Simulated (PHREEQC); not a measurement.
PHREEQC input (ion-association model, wateq4f.dat):

```
SOLUTION 1
  temp 25
  units mmol/kgw
  pH 7 charge
  Si 0.08
  F 0.48
  Na 0.16
END
```

Output (species under 1e-12 mol/kgw left out):

```
Initial solution 1.

-----------------------------Solution composition------------------------------

	Elements           Molality       Moles

	F                 4.800e-04   4.800e-04
	Na                1.600e-04   1.600e-04
	Si                8.000e-05   8.000e-05

----------------------------Description of solution----------------------------

                                       pH  =   3.689      Charge balance
                                       pe  =   4.000
                        Activity of water  =   1.000
                 Ionic strength (mol/kgw)  =   3.690e-04
                       Mass of water (kg)  =   1.000e+00
                 Total alkalinity (eq/kg)  =  -3.200e-04
                       Temperature (°C)  =  25.00
                  Electrical balance (eq)  =   7.330e-18
 Percent error, 100*(Cat-|An|)/(Cat+|An|)  =   0.00
                               Iterations  =   8
                                  Total H  = 1.110131e+02
                                  Total O  = 5.550654e+01

----------------------------Distribution of species----------------------------

                                               Log       Log       Log    mole V
   Species          Molality    Activity  Molality  Activity     Gamma  cm³/mol

   H+              2.091e-04   2.046e-04    -3.680    -3.689    -0.009      0.00
   OH-             5.001e-11   4.892e-11   -10.301   -10.311    -0.010     (0)
   H2O             5.551e+01   1.000e+00     1.744    -0.000     0.000     18.07
F             4.800e-04
   F-              3.689e-04   3.608e-04    -3.433    -3.443    -0.010     (0)
   HF              1.107e-04   1.107e-04    -3.956    -3.956     0.000     (0)
   HF2-            1.567e-07   1.533e-07    -6.805    -6.814    -0.010     (0)
   NaF             3.249e-08   3.249e-08    -7.488    -7.488     0.000     (0)
   H2F2            3.195e-08   3.195e-08    -7.496    -7.495     0.000     (0)
   SiF6-2          5.114e-10   4.686e-10    -9.291    -9.329    -0.038     (0)
Na            1.600e-04
   Na+             1.600e-04   1.565e-04    -3.796    -3.805    -0.010     (0)
   NaF             3.249e-08   3.249e-08    -7.488    -7.488     0.000     (0)
Si            8.000e-05
   H4SiO4          8.000e-05   8.001e-05    -4.097    -4.097     0.000     (0)
   SiF6-2          5.114e-10   4.686e-10    -9.291    -9.329    -0.038     (0)
   H3SiO4-         5.893e-11   5.765e-11   -10.230   -10.239    -0.010     (0)

------------------------------Saturation indices-------------------------------

  Phase               SI** log IAP   log K(298 K,   1 atm)

  Chalcedony       -0.55     -4.10   -3.55  SiO2
  Cristobalite     -0.51     -4.10   -3.59  SiO2
  H2(g)           -15.38    -18.53   -3.15  H2
  H2O(g)           -1.51     -0.00    1.51  H2O
  O2(g)           -52.43    -55.32   -2.89  O2
  Quartz           -0.12     -4.10   -3.98  SiO2
  Silicagel        -1.08     -4.10   -3.02  SiO2
  SiO2(a)          -1.39     -4.10   -2.71  SiO2

**For a gas, SI = log10(fugacity). Fugacity = pressure * phi / 1 atm.
  For ideal gases, phi = 1.
```

This is a speciation only: nothing precipitates in the calculation. Complexes and solids missing from the database can't appear. SiF6-2 is the database's only silicon fluoride. Rows of some solids may be left out of the saturation table. The pe isn't typed and stays at its default of 4, so the indices of metals, sulfur and redox gases mean little.
